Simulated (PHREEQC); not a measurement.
PHREEQC input (ion-association model, phreeqc.dat):

```
SOLUTION 1
  temp 25
  units mmol/kgw
  pH 7 charge
END
USE solution 1
INCREMENTAL_REACTIONS true
KINETICS 1
  Pyrite
    -m0 2.5
    -parms -0.4 0.67 0.5 -0.11
  -steps 6250 6250 6250 6250 6250 6250 6250 6250 6250 6250 6250 6250 6250 6250 6250 6250
  -cvode true
EQUILIBRIUM_PHASES 1
  Fe(OH)3(a) 0 0
  O2(g) -0.68 10
SELECTED_OUTPUT 1
  -reset false
  -pH true
  -pe true
  -ionic_strength true
  -water true
  -kinetic_reactants Pyrite
  -totals Fe S Fe(2) Fe(3) S(-2) S(6)
  -molalities H+ Fe+2 SO4-2 OH- O2 HSO4- S-2 HS- H2S FeOH+
    Fe(OH)3- FeSO4 FeHSO4+ Fe(HS)2 Fe(HS)3- Fe+3 FeOH+2 Fe(OH)2+ Fe(OH)3 Fe(OH)4-
    Fe(OH)2 Fe2(OH)2+4 Fe3(OH)4+5 FeSO4+ FeHSO4+2 Fe(SO4)2-
  -equilibrium_phases Fe(OH)3(a)
  -saturation_indices Pyrite
PRINT
  -reset false
END
```

Selected output (columns that matter, 16 of 16 rows; time (s) added in front):

```
time (s)	pH	mu	Fe	S	m_H+	m_SO4-2	m_OH-	m_FeOH+2	m_Fe(OH)2+	Fe(OH)3(a)	si_Pyrite	dk_Pyrite
6250	5.0552	1.5633e-05	1.5327e-06	5.2003e-06	8.8464e-06	5.1959e-06	1.1547e-09	3.9679e-08	1.4716e-06	1.0674e-06	-236.52	-2.6002e-06
12500	4.7861	2.9354e-05	2.8989e-06	9.7484e-06	1.6466e-05	9.7332e-06	6.2248e-10	1.3794e-07	2.7391e-06	1.9753e-06	-234.9	-2.274e-06
18750	4.6303	4.2426e-05	4.2336e-06	1.4067e-05	2.3605e-05	1.4036e-05	4.3531e-10	2.8421e-07	3.9267e-06	2.8e-06	-233.97	-2.1594e-06
25000	4.5205	5.5112e-05	5.5584e-06	1.8245e-05	3.0424e-05	1.8193e-05	3.3845e-10	4.7313e-07	5.0611e-06	3.5643e-06	-233.31	-2.0891e-06
31250	4.4359	6.7526e-05	6.8823e-06	2.2323e-05	3.6997e-05	2.2245e-05	2.7882e-10	7.0098e-07	6.1548e-06	4.2792e-06	-232.8	-2.0388e-06
37500	4.3673	7.9736e-05	8.2097e-06	2.6323e-05	4.3369e-05	2.6215e-05	2.3824e-10	9.6483e-07	7.2149e-06	4.9516e-06	-232.38	-1.9998e-06
43750	4.3095	9.1784e-05	9.5433e-06	3.0259e-05	4.9569e-05	3.0117e-05	2.0875e-10	1.2623e-06	8.2464e-06	5.5862e-06	-232.03	-1.9681e-06
50000	4.2598	0.0001037	1.0885e-05	3.4142e-05	5.5616e-05	3.3962e-05	1.863e-10	1.5913e-06	9.2526e-06	6.1865e-06	-231.73	-1.9415e-06
56250	4.2162	0.0001155	1.2235e-05	3.7979e-05	6.1528e-05	3.7758e-05	1.6862e-10	1.9501e-06	1.0236e-05	6.7552e-06	-231.47	-1.9187e-06
62500	4.1775	0.0001272	1.3594e-05	4.1777e-05	6.7315e-05	4.1509e-05	1.5431e-10	2.3371e-06	1.1199e-05	7.2947e-06	-231.23	-1.8986e-06
68750	4.1426	0.00013882	1.4963e-05	4.5539e-05	7.2988e-05	4.5221e-05	1.4247e-10	2.7509e-06	1.2143e-05	7.8067e-06	-231.02	-1.8809e-06
75000	4.1109	0.00015036	1.6341e-05	4.9269e-05	7.8555e-05	4.8897e-05	1.3252e-10	3.1901e-06	1.307e-05	8.2931e-06	-230.83	-1.8651e-06
81250	4.0819	0.00016184	1.773e-05	5.297e-05	8.4023e-05	5.2541e-05	1.2402e-10	3.6536e-06	1.398e-05	8.755e-06	-230.65	-1.8507e-06
87500	4.0551	0.00017325	1.9129e-05	5.6646e-05	8.9399e-05	5.6155e-05	1.1668e-10	4.1403e-06	1.4874e-05	9.1938e-06	-230.49	-1.8377e-06
93750	4.0304	0.00018461	2.0538e-05	6.0297e-05	9.4686e-05	5.9741e-05	1.1027e-10	4.6491e-06	1.5754e-05	9.6105e-06	-230.34	-1.8257e-06
100000	4.0073	0.00019592	2.1957e-05	6.3926e-05	9.9891e-05	6.33e-05	1.0462e-10	5.1792e-06	1.662e-05	1.0006e-05	-230.2	-1.8146e-06
```
